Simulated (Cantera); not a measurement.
Input: 1 mol C2H5OH, 4 mol H2O, 2.6 mol N2, held at 450 °C and 0.000140 bar.

These are equilibrium values from Cantera (NASA tables, ideal gas, pure condensed phases), not measurements of a reactor. Candidate condensed phases: C, C6H6, C7H8, C8H18, H2O; 136 gas species. Rates play no part.

Base state: H2 0.465, N2 0.224, H2O 0.139, CO2 0.120, CO 0.0525 (mole fractions); condensed: gas only.

Problem. What changes in the equilibrium state with this change: H2O from 4 to 1 mol?

Solution. 
```json
[
 {"species": "H2", "before": "0.465", "after": "0.468"},
 {"species": "N2", "before": "0.224", "after": "0.306"},
 {"species": "CO", "before": "0.0525", "after": "0.213"},
 {"species": "H2O", "before": "0.139", "after": "0.00285"},
 {"species": "CO2", "before": "0.120", "after": "0.00994"},
 {"species": "CH4", "before": "8.13e-7", "after": "0.000164"},
 {"species": "C(graphite), mol", "before": "0", "after": "0.107"}
]
```

Problem. What changes in the equilibrium state with this change: temperature from 450 °C to 1502 °C?

Solution. 
```csv
species,before,after
H2,0.465,0.360
H2O,0.139,0.231
N2,0.224,0.222
CO2,0.120,0.0251
CO,0.0525,0.146
H,<1e-9,0.0147
OH,<1e-9,0.000586
O,<1e-9,1.86e-5
```
